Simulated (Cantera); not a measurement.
Standard-state values (1 bar) from the NASA 1993 polynomials, evaluated with Cantera. Values are per mole of reaction as written; species without (g) are pure solids or liquids, kept so even where they would boil at 1 bar. NbO: taken at fixed stoichiometry.

**Question.** Between 300 and 1750 K, where is each reaction favourable under standard conditions?
- 2 NbO + 2 OH(g) = 2 NbO₂ + H₂(g)

**Answer.** 
- 2 NbO + 2 OH(g) = 2 NbO₂ + H₂(g): ΔG° is -763 kJ at 300 K and -480 kJ at 1750 K; it stays negative (K > 1). ΔH° is -786 kJ and ΔS° -175 J/K at 1750 K.
